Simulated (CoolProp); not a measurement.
CF3OCH3 (HFE-143m) at 328.16 K and 0.615 MPa is throttled through a valve to 0.0599 MPa with no heat exchange. Each further row changes one setting.

Values from CoolProp's reference Helmholtz-energy equation of state, Akasaka 2012.

```json
[
 {"case": "as stated", "temperature change (K)": "[?]", "final density (kg/m³)": "2.29"},
 {"case": "outlet pressure 0.018 MPa", "temperature change (K)": "[?]", "final density (kg/m³)": "[?]"},
 {"case": "outlet pressure 0.0779 MPa", "temperature change (K)": "[?]", "final density (kg/m³)": "[?]"}
]
```

Question: Some entries are withheld; supply them.

Answer: 
- as stated, temperature change (K): -10.4
- outlet pressure 0.018 MPa, temperature change (K): -11.2
- outlet pressure 0.018 MPa, final density (kg/m³): 0.686
- outlet pressure 0.0779 MPa, temperature change (K): -10.1
- outlet pressure 0.0779 MPa, final density (kg/m³): 2.99
